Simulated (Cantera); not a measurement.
Charge: 1 mol CH3SiCl3, 0.31 mol C3H8, a varied amount of H2, equilibrated at 10.0 mbar.

Cantera equilibrium calculation (NASA polynomials, part measured and part estimated; ideal gas, pure solids and liquids). Candidate condensed phases: C, C6H6, C7H8, C8H18, Si, SiC; 109 gas species. The feed counts by its element totals alone. The tables' values for SiCl3 are old estimates. The numbers say what is thermodynamically allowed, not how fast it happens.

Stable condensed phases, one row left out:

```
T in °C \ n(H2) in mol
         130 150 170 200 230 260 300 350 410 470 540
   2052    A   A   A   B   B   B   B   B   B   B   B
   1952    A   A   A   A   A   A   A   B   B   B   B
   1752    C   C   C   C   C   C   C   C   C   C   C
   1652    C   C   C   C   C   C   C   C   C   C   C
   1552    C   C   C   C   C   C   C   C   C   C   C
   1452    C   C   C   C   C   C   C   C   C   C   C
   1352    C   C   C   C   C   C   C   C   C   C   C
   1252    C   C   C   C   C   C   C   C   C   C   C
   1152    C   C   C   C   C   C   C   C   C   C   C
   1052    C   C   C   C   C   C   C   C   C   C   C
    952    C   C   C   C   C   C   C   C   C   C   C
    852    C   C   C   C   C   C   C   C   C   C   C
```

A: C; B: gas only; C: C + SiC.

Task: Give the row for 1852 °C.

Result: 130: C + SiC; 150: C + SiC; 170: C + SiC; 200: C + SiC; 230: C + SiC; 260: C + SiC; 300: C + SiC; 350: C + SiC; 410: C + SiC; 470: C + SiC; 540: gas only.
